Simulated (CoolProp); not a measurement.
A single-stage vapour-compression cycle with the fluid: evaporating at 284.15 K (dew point), condensing at 320.15 K (bubble point), superheat 0 K, subcooling 0 K, compressor efficiency 0.65, no pressure losses. The same conditions are run with several fluids, on thermodynamics alone (safety and materials aside).

Model: reference Helmholtz-energy equation of state of each fluid (n-perfluoropentane: Gao 2022; n-perfluorobutane: Gao 2022; R115: Lemmon 2016; R1123: Akasaka 2020; propyne: Polt 1992; R141b: Lemmon 2006), in CoolProp. The equations of Platzer and Polt are older, rougher fits.

| fluid | cooling COP | pressure ratio | discharge temperature (K) | refrigerating effect (kJ/kg) | volumetric capacity (kJ/m³) |
|---|---|---|---|---|---|
| n-perfluoropentane | 3.78 | 3.78 | 320.2 | 57.8 | 358 |
| n-perfluorobutane | 3.51 | 3.08 | 320.2 | 51.6 | 928 |
| R115 | 3.54 | 2.52 | 322.0 | 61.9 | 2950 |
| R1123 | 3.22 | 2.39 | 337.6 | 94.0 | 6320 |
| propyne | 4.48 | 2.76 | 347.5 | 398 | 2800 |
| R141b | 4.58 | 3.67 | 340.3 | 191 | 438 |

The compression ends wet for: n-perfluoropentane; n-perfluorobutane.
